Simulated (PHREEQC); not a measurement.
PHREEQC input (ion-association model, phreeqc.dat):

```
SOLUTION 1
  temp 45
  units mol/kgw
  pH 7 charge
  S(6) 0.000162
  Al 0.000108
  Cl 0.0018022
  Cu(2) 1.1e-06
  C(4) 2.4e-05
  Na 0.001824
END
```

Output (species under 1e-10 mol/kgw left out):

```
Initial solution 1.

-----------------------------Solution composition------------------------------

	Elements           Molality       Moles

	Al                1.080e-04   1.080e-04
	C(4)              2.400e-05   2.400e-05
	Cl                1.802e-03   1.802e-03
	Cu(2)             1.100e-06   1.100e-06
	Na                1.824e-03   1.824e-03
	S(6)              1.620e-04   1.620e-04

----------------------------Description of solution----------------------------

                                       pH  =   4.366      Charge balance
                                       pe  =   4.000
    Specific Conductance (µS/cm,  45°C)  = 395
                        Density (g/cm³)  =   0.99030
                               Volume (L)  =   1.00992
                        Activity of water  =   1.000
                 Ionic strength (mol/kgw)  =   2.406e-03
                       Mass of water (kg)  =   1.000e+00
                 Total alkalinity (eq/kg)  =   2.400e-05
                       Total CO2 (mol/kg)  =   2.400e-05
                       Temperature (°C)  =  45.00
                  Electrical balance (eq)  =   1.598e-13
 Percent error, 100*(Cat-|An|)/(Cat+|An|)  =   0.00
                               Iterations  =   9
                                  Total H  = 1.110125e+02
                                  Total O  = 5.550698e+01

----------------------------Distribution of species----------------------------

                                               Log       Log       Log    mole V
   Species          Molality    Activity  Molality  Activity     Gamma  cm³/mol

   H+              4.539e-05   4.309e-05    -4.343    -4.366    -0.023      0.00
   OH-             9.907e-10   9.362e-10    -9.004    -9.029    -0.025     -3.75
   H2O             5.551e+01   9.999e-01     1.744    -0.000     0.000     18.19
Al            1.080e-04
   Al+3            4.500e-05   2.815e-05    -4.347    -4.551    -0.204    -43.60
   AlOH+2          2.818e-05   2.262e-05    -4.550    -4.645    -0.095    -28.49
   Al(OH)2+        2.048e-05   1.938e-05    -4.689    -4.713    -0.024     (0)
   AlSO4+          1.402e-05   1.326e-05    -4.853    -4.877    -0.024     (0)
   Al(OH)3         2.387e-07   2.389e-07    -6.622    -6.622     0.000     (0)
   Al(SO4)2-       5.653e-08   5.347e-08    -7.248    -7.272    -0.024     (0)
   Al(OH)4-        1.610e-08   1.523e-08    -7.793    -7.817    -0.024     (0)
C(4)          2.400e-05
   CO2             2.370e-05   2.371e-05    -4.625    -4.625     0.000     35.41
   HCO3-           2.986e-07   2.826e-07    -6.525    -6.549    -0.024     25.63
   NaHCO3          2.463e-10   2.465e-10    -9.609    -9.608     0.000      1.80
   CuHCO3+         1.284e-10   1.214e-10    -9.891    -9.916    -0.024     (0)
Cl            1.802e-03
   Cl-             1.802e-03   1.703e-03    -2.744    -2.769    -0.024     18.30
   CuCl+           1.041e-08   9.841e-09    -7.983    -8.007    -0.024     -3.37
Cu(2)         1.100e-06
   Cu+2            1.066e-06   8.573e-07    -5.972    -6.067    -0.095    -26.91
   CuSO4           2.327e-08   2.328e-08    -7.633    -7.633     0.000     15.02
   CuCl+           1.041e-08   9.841e-09    -7.983    -8.007    -0.024     -3.37
   CuOH+           2.104e-10   1.990e-10    -9.677    -9.701    -0.024     (0)
   CuHCO3+         1.284e-10   1.214e-10    -9.891    -9.916    -0.024     (0)
Na            1.824e-03
   Na+             1.823e-03   1.724e-03    -2.739    -2.763    -0.024     -0.65
   NaSO4-          1.202e-06   1.137e-06    -5.920    -5.944    -0.024     12.84
   NaHCO3          2.463e-10   2.465e-10    -9.609    -9.608     0.000      1.80
S(6)          1.620e-04
   SO4-2           1.458e-04   1.169e-04    -3.836    -3.932    -0.096     16.04
   AlSO4+          1.402e-05   1.326e-05    -4.853    -4.877    -0.024     (0)
   NaSO4-          1.202e-06   1.137e-06    -5.920    -5.944    -0.024     12.84
   HSO4-           8.274e-07   7.823e-07    -6.082    -6.107    -0.024     41.17
   Al(SO4)2-       5.653e-08   5.347e-08    -7.248    -7.272    -0.024     (0)
   CuSO4           2.327e-08   2.328e-08    -7.633    -7.633     0.000     15.02

------------------------------Saturation indices-------------------------------

  Phase               SI** log IAP   log K(318 K,   1 atm)

  Al(OH)3(a)       -1.03      8.55    9.58  Al(OH)3
  CO2(g)           -2.96     -4.62   -1.67  CO2
  Gibbsite          1.49      8.55    7.06  Al(OH)3
  H2(g)           -16.83    -19.96   -3.13  H2
  H2O(g)           -1.03     -0.00    1.03  H2O
  Halite           -7.12     -5.53    1.59  NaCl
  O2(g)           -43.40    -46.41   -3.01  O2

**For a gas, SI = log10(fugacity). Fugacity = pressure * phi / 1 atm.
  For ideal gases, phi = 1.
```

This is a speciation only: nothing precipitates in the calculation. Examples of supersaturated solids here: Gibbsite (slow to form). Others may be too. Species that the database lacks are ignored. Constants without temperature data keep their 25 °C values here. Rows of some solids may be left out of the saturation table. The pe isn't typed and stays at its default of 4, so the indices of metals, sulfur and redox gases mean little. The printed conductance leaves out ions that have no diffusion coefficient in the database. Solids whose constants lack an enthalpy keep their 25 °C log K in the table.
